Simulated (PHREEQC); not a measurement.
## Single salt, acid or base with leach liquor

Solution A (0.03 mol FeSO4 per kg of water) is mixed with solution B (0.021 mol HCl and 0.0003 mol Al2(SO4)3 per kg of water) at 25 °C; shares are by mass of water, 1 kg in all. No oxygen is let in. CO2 from the air is kept out. Precipitation was switched off in this run.

All values are PHREEQC results (ion-association model, wateq4f.dat), not measurements.

### Question
Predict pH at share of solution B = 0.1, 0.4, 0.6, 0.9.

### Answer
```json
[
 {"share of solution B": "0.1", "pH": "3.00"},
 {"share of solution B": "0.4", "pH": "2.32"},
 {"share of solution B": "0.6", "pH": "2.09"},
 {"share of solution B": "0.9", "pH": "1.82"}
]
```
